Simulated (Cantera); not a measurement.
Feed: 1 mol HMDSO, a varied amount of CO2, 12 mol N2O, held at 0.000330 bar.

These are equilibrium values from Cantera (NASA tables, ideal gas, pure condensed phases), not measurements of a reactor. Candidate condensed phases: C, C6H6, C7H8, C8H18, H2O, Si, SiC, SiO2, Si2N2O, Si3N4; 151 gas species. The feed counts by its element totals alone. The tables hold silica as quartz up to 1696 K and as liquid above; real silica turns to tridymite and cristobalite and melts near 1996 K. Equilibrium is a limit: real reactors are often held back by kinetics, nucleation or transport.

Problem. What condenses at these points (T in K, n(CO2) in mol): (650, 3.7); (1650, 8.5); (1450, 3.1); (1750, 12); (1950, 2.7); (1250, 12)?

Solution. 
```
T (K)  n(CO2) in mol  condensed phases  Si condensed (%)
-----  -------------  ----------------  ----------------
650              3.7          C + SiO2             100.0
1650             8.5              SiO2              99.8
1450             3.1              SiO2             100.0
1750              12              SiO2              98.4
1950             2.7          gas only               0.0
1250              12              SiO2             100.0
```
